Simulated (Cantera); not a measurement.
Cantera with NASA thermochemical tables; ideal gases at 1 bar, condensed phases pure. Values are per mole of reaction as written; species without (g) are pure solids or liquids, kept so even where they would boil at 1 bar.

S + 4 O(g) + Fe → FeSO₄

| T (K) | ΔH° (kJ) | ΔS° (J/K) | ΔG° (kJ) | log10 K |
|---|---|---|---|---|
| 523 | -1934.3 | -604.8 | -1618.0 | 161.59 |
| 573 | -1935.3 | -606.7 | -1587.7 | 144.73 |
| 623 | -1936.0 | -607.9 | -1557.3 | 130.57 |
| 673 | ___ | ___ | ___ | ___ |
| 723 | ___ | ___ | ___ | ___ |
| 773 | -1936.8 | -609.0 | -1466.0 | 99.06 |
| 823 | ___ | ___ | ___ | ___ |
| 873 | ___ | ___ | ___ | ___ |
| 923 | -1937.6 | -609.9 | -1374.6 | 77.79 |

Task: Fill in the missing entries.

Result: 
- 673, ΔH° (kJ): -1936.5
- 673, ΔS° (J/K): -608.6
- 673, ΔG° (kJ): -1526.9
- 673, log10 K: 118.51
- 723, ΔH° (kJ): -1936.7
- 723, ΔS° (J/K): -608.9
- 723, ΔG° (kJ): -1496.5
- 723, log10 K: 108.11
- 823, ΔH° (kJ): -1937.0
- 823, ΔS° (J/K): -609.2
- 823, ΔG° (kJ): -1435.6
- 823, log10 K: 91.11
- 873, ΔH° (kJ): -1937.2
- 873, ΔS° (J/K): -609.5
- 873, ΔG° (kJ): -1405.1
- 873, log10 K: 84.07
